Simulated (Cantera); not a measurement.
A perfectly stirred reactor is fed with C₂H₄ : O₂ : N₂ = 0.0069 : 0.0084 : 1 (molar parts), equivalence ratio 2.5, at 750 Torr; it is held at 1375 K, and followed from long to short residence time.

Computed with Cantera and GRI-Mech 3.0 (53 species, 325 reactions). GRI-Mech 3.0 was tuned for natural gas; its chemistry of ethylene as a main component is partial and can be far from experiment.

**Question.** What does this change do: temperature 1375 to 1550 K?

**Answer.** 
| quantity | before | after |
|---|---|---|
| x(C₂H₄) at τ = 6.10 s | 6.03e-5 | 1.22e-5 |
| x(O₂) at τ = 6.10 s | 0.000110 | 3.68e-5 |
| x(CH₄) at τ = 6.10 s | 0.000418 | 0.000395 |
| x(C₂H) at τ = 6.10 s | 9.55e-10 | 4.81e-9 |
| x(CH₃) at τ = 6.10 s | 4.13e-6 | 7.72e-6 |
| x(C₂H₄) at τ = 27.0 ms | 0.000521 | 0.000154 |
| x(O₂) at τ = 27.0 ms | 0.00101 | 0.000457 |
| x(CH₄) at τ = 27.0 ms | 0.000307 | 0.000184 |
| x(C₂H) at τ = 27.0 ms | 1.77e-8 | 9.14e-8 |
| x(CH₃) at τ = 27.0 ms | 3.16e-5 | 4.09e-5 |

**Question.** What does this change do: pressure from 750 Torr to 7500 Torr?

**Answer.** 
```json
[
 {"quantity": "x(C₂H₄) at τ = 6.10 s", "before": "6.03e-5", "after": "0.000135"},
 {"quantity": "x(O₂) at τ = 6.10 s", "before": "0.000110", "after": "6.51e-5"},
 {"quantity": "x(CH₄) at τ = 6.10 s", "before": "0.000418", "after": "0.000994"},
 {"quantity": "x(C₂H) at τ = 6.10 s", "before": "9.55e-10", "after": "7.15e-11"},
 {"quantity": "x(CH₃) at τ = 6.10 s", "before": "4.13e-6", "after": "9.76e-7"},
 {"quantity": "x(C₂H₄) at τ = 27.0 ms", "before": "0.000521", "after": "0.000685"},
 {"quantity": "x(O₂) at τ = 27.0 ms", "before": "0.00101", "after": "0.000723"},
 {"quantity": "x(CH₄) at τ = 27.0 ms", "before": "0.000307", "after": "0.000612"},
 {"quantity": "x(C₂H) at τ = 27.0 ms", "before": "1.77e-8", "after": "1.26e-9"},
 {"quantity": "x(CH₃) at τ = 27.0 ms", "before": "3.16e-5", "after": "7.27e-6"}
]
```

**Question.** What does this change do: temperature 1375 to 1475 K?

**Answer.** 
```tsv
quantity	before	after
x(C₂H₄) at τ = 6.10 s	6.03e-5	2.51e-5
x(O₂) at τ = 6.10 s	0.000110	6.38e-5
x(CH₄) at τ = 6.10 s	0.000418	0.000432
x(C₂H) at τ = 6.10 s	9.55e-10	2.54e-9
x(CH₃) at τ = 6.10 s	4.13e-6	6.17e-6
x(C₂H₄) at τ = 27.0 ms	0.000521	0.000250
x(O₂) at τ = 27.0 ms	0.00101	0.000634
x(CH₄) at τ = 27.0 ms	0.000307	0.000219
x(C₂H) at τ = 27.0 ms	1.77e-8	5.04e-8
x(CH₃) at τ = 27.0 ms	3.16e-5	3.65e-5
```
